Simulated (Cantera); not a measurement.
Cantera with NASA thermochemical tables; ideal gases at 1 bar, condensed phases pure. Values are per mole of reaction as written; species without (g) are pure solids or liquids, kept so even where they would boil at 1 bar. TiO: taken at fixed stoichiometry.

O₂(g) + 2 TiCl₄ = 8 Cl(g) + 2 TiO, with ΔH° = 1493.3 kJ and ΔS° = 680.7 J/K at 300 K.

Q: How far is the shortcut ΔG° ≈ ΔH°(300 K) − T·ΔS°(300 K) from the full temperature-dependent value at 373, 423, 473, 523 K?

A: 
```
T (K)  shortcut (kJ)  full (kJ)  difference (kJ)  difference in log10 K
-----  -------------  ---------  ---------------  ---------------------
373           1239.4     1239.9             -0.5                   0.07
423           1205.4     1206.7             -1.3                   0.17
473           1171.3     1173.8             -2.5                   0.27
523           1137.3     1141.2             -3.9                   0.39
```
The shortcut ignores the heat-capacity change of the reaction.
